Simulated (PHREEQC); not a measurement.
PHREEQC input (ion-association model, phreeqc.dat):

```
SOLUTION_MASTER_SPECIES
  Tma  Tma+  0  Tma  74.145  # tetramethylammonium, taken as a free cation
SOLUTION_SPECIES
  Tma+ = Tma+
    -log_k 0
    -gamma 4.0 0
SOLUTION 1
  temp 25
  units mol/kgw
  pH 7 charge
  N(-3) 0.77
  Si 7.2e-06
  Cl 7.7e-05
  Tma 7.7e-05
END
```

Output:

```
Initial solution 1.

-----------------------------Solution composition------------------------------

	Elements           Molality       Moles

	Cl                7.700e-05   7.700e-05
	N(-3)             7.700e-01   7.700e-01
	Si                7.200e-06   7.200e-06
	Tma               7.700e-05   7.700e-05

----------------------------Description of solution----------------------------

                                       pH  =  11.565      Charge balance
                                       pe  =   4.000
    Specific Conductance (µS/cm,  25°C)  = 1026
                        Density (g/cm³)  =   0.99165
                               Volume (L)  =   1.02173
                        Activity of water  =   0.987
                 Ionic strength (mol/kgw)  =   4.013e-03
                       Mass of water (kg)  =   1.000e+00
                 Total alkalinity (eq/kg)  =   7.700e-01
                       Temperature (°C)  =  25.00
                  Electrical balance (eq)  =  -2.756e-16
 Percent error, 100*(Cat-|An|)/(Cat+|An|)  =  -0.00
                               Iterations  =  10
                                  Total H  = 1.133303e+02
                                  Total O  = 5.551017e+01

----------------------------Distribution of species----------------------------

                                               Log       Log       Log    mole V
   Species          Molality    Activity  Molality  Activity     Gamma  cm³/mol

   OH-             3.928e-03   3.665e-03    -2.406    -2.436    -0.030     -4.07
   H+              2.901e-12   2.725e-12   -11.537   -11.565    -0.027      0.00
   H2O             5.551e+01   9.868e-01     1.744    -0.006     0.000     18.07
Cl            7.700e-05
   Cl-             7.700e-05   7.187e-05    -4.114    -4.143    -0.030     18.10
H(0)          1.051e-34
   H2              5.253e-35   5.258e-35   -34.280   -34.279     0.000     28.61
N(-3)         7.700e-01
   NH3             7.661e-01   7.668e-01    -0.116    -0.115     0.000     24.42
   NH4+            3.936e-03   3.667e-03    -2.405    -2.436    -0.031     17.99
O(0)          2.934e-24
   O2              1.467e-24   1.468e-24   -23.834   -23.833     0.000     30.40
Si            7.200e-06
   H3SiO4-         6.872e-06   6.416e-06    -5.163    -5.193    -0.030     28.00
   H2SiO4-2        2.093e-07   1.601e-07    -6.679    -6.795    -0.116     (0)
   H4SiO4          1.185e-07   1.186e-07    -6.926    -6.926     0.000     52.08
Tma           7.700e-05
   Tma+            7.700e-05   7.189e-05    -4.114    -4.143    -0.030     (0)

------------------------------Saturation indices-------------------------------

  Phase               SI** log IAP   log K(298 K,   1 atm)

  Chalcedony       -3.36     -6.91   -3.55  SiO2
  H2(g)           -31.18    -34.28   -3.10  H2
  H2O(g)           -1.51     -0.01    1.50  H2O
  NH3(g)           -1.91     -0.12    1.80  NH3
  O2(g)           -20.94    -23.83   -2.89  O2
  Quartz           -2.93     -6.91   -3.98  SiO2
  SiO2(a)          -4.20     -6.91   -2.71  SiO2

**For a gas, SI = log10(fugacity). Fugacity = pressure * phi / 1 atm.
  For ideal gases, phi = 1.
```

This is a speciation only: nothing precipitates in the calculation. Species that the database lacks are ignored. (CH3)4N+ isn't in the database: it is added as a free cation with an ion size of 4 Å. Rows of some solids may be left out of the saturation table. The pe isn't typed and stays at its default of 4, so the indices of metals, sulfur and redox gases mean little.
